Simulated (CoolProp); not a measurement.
The fluid at 327.56 K and 1.77 MPa is throttled through a valve to 0.829 MPa with no heat exchange. The same conditions are run with several fluids, on thermodynamics alone (safety and materials aside).

Computed with CoolProp (reference Helmholtz-energy equation of state of each fluid (isopentane: Lemmon 2006; R1234ze(E): Thol 2016; chloromethane (R40): Thol 2014; benzene: Thol 2012; cyclohexane: Zhou 2014)).

```csv
fluid,temperature change (K),final phase,final density (kg/m³)
isopentane,+0.3,liquid,585
R1234ze(E),-11.5,"two-phase, vapour fraction 0.111",302
chloromethane (R40),-16.4,"two-phase, vapour fraction 0.078",192
benzene,+0.4,liquid,842
cyclohexane,+0.4,liquid,746
```
